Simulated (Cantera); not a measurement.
Cantera run:

```python
import numpy as np
import cantera as ct

gas_names = """
    C CN CO CO2 C2 CCN CNC C2N2 C2O C3 C3O2 C4 C4N2 C5 N NCO NO NO2 NO3 N2 N2O O O2 O3 Si SiC SiC2 SiN
    SiO SiO2 Si2 Si2C Si2N Si3
""".split()
cond_names = """
    C(gr) Si(cr) Si(L) SiC(b) SiO2(Lqz) SiO2(hqz) SiO2(L) Si2N2O(s) Si3N4(a)
""".split()


# ... load() reads the species with a 1 bar reference pressure and builds the phases ...
atoms = {
    'SiC': {'Si': 1, 'C': 1},
    'CO2': {'C': 1, 'O': 2},
    'N2': {'N': 2},
}
top_T = {'C(gr)': 4500, 'SiC(b)': 3050, 'Si2N2O(s)': 2100, 'Si3N4(a)': 2400}  # K; cautious upper limits of use, not melting points


# ... equilibrate(T, P, feed) seeds the gas with the atoms and calls Mixture.equilibrate('TP', solver="vcs", rtol=1e-11, max_steps=5000) ...
results = []
feed = {'SiC': 1, 'CO2': 0.22, 'N2': 30}  # mol
P = 0.72  # Pa
for T in [900, 1000, 1100, 1200, 1300, 1400, 1500, 1600, 1700, 1800, 1900, 2000, 2100, 2200]:
    mix = equilibrate(T, P, feed)
    results.append((T, P, feed, dict(zip(mix.species_names, mix.species_moles))))

top = {s: max(r[3][s] / sum(r[3][g] for g in gas_names) for r in results) for s in gas_names}
cols = sorted((s for s in top if top[s] > 0.001), key=lambda s: -top[s])[:8]
seen = [c for c in cond_names if any(r[3].get(c, 0) > 1e-12 for r in results)]
print("log10 of partial pressures in bar; condensed amounts in mol")
print(f"{'T/K':>10s}" + "".join(f"{s[:9]:>10s}" for s in cols + seen))
for T, P, feed, n in results:
    ng = sum(n[g] for g in gas_names)
    print(f"{T:10.4g}" + "".join(f"{np.log10(max(n[s] / ng * P / 1e5, 1e-99)):10.3f}" for s in cols)
          + "".join(f"{n.get(c, 0):10.4g}" for c in seen))
```

It prints:

```
log10 of partial pressures in bar; condensed amounts in mol
       T/K        N2        Si        CO       SiO      SiC2        CN     C(gr)    SiC(b) Si2N2O(s)  Si3N4(a)
       900    -5.143   -23.559   -13.428   -19.349   -30.098   -22.799      1.22         0      0.44      0.04
      1000    -5.143   -19.514   -11.499   -15.937   -25.100   -20.247      1.22         0      0.44   0.04001
      1100    -5.143   -16.689    -8.968   -12.675   -21.497   -18.160     1.087    0.1288    0.4356         0
      1200    -5.148   -14.369    -7.060    -9.929   -19.057   -16.689         0    0.8535     0.073         0
      1300    -5.148   -11.870    -7.072    -8.156   -17.535   -15.981         0    0.8631   0.05371         0
      1400    -5.149   -10.191    -7.107    -7.585   -15.773   -14.915         0    0.8899         0         0
      1500    -5.149    -9.005    -7.105    -7.593   -13.983   -13.725         0    0.8879         0         0
      1600    -5.150    -8.017    -7.082    -7.675   -12.372   -12.638         0    0.8694         0         0
      1700    -5.151    -7.406    -7.011    -8.216   -10.694   -11.420         0    0.8046         0         0
      1800    -5.154    -7.116    -6.990    -9.245    -8.953   -10.086    0.1107    0.6584         0         0
      1900    -5.163    -6.659    -6.998    -9.465    -8.256    -9.427    0.7235         0         0         0
      2000    -5.163    -6.660    -6.997   -10.066    -8.043    -8.830    0.6918         0         0         0
      2100    -5.163    -6.668    -6.997   -10.618    -7.859    -8.290    0.6308         0         0         0
      2200    -5.164    -6.681    -6.997   -11.125    -7.698    -7.801    0.4945         0         0         0
```

Cantera equilibrium calculation (NASA polynomials, part measured and part estimated; ideal gas, pure solids and liquids). N2 is the only nitrogen source here; it is nearly inert below about 1500 K, so the nitride shown seldom forms there in practice. Mutual solubility and eutectic melting of coexisting phases are not modelled. The tables' values for SiN are old estimates; treat these amounts as uncertain.
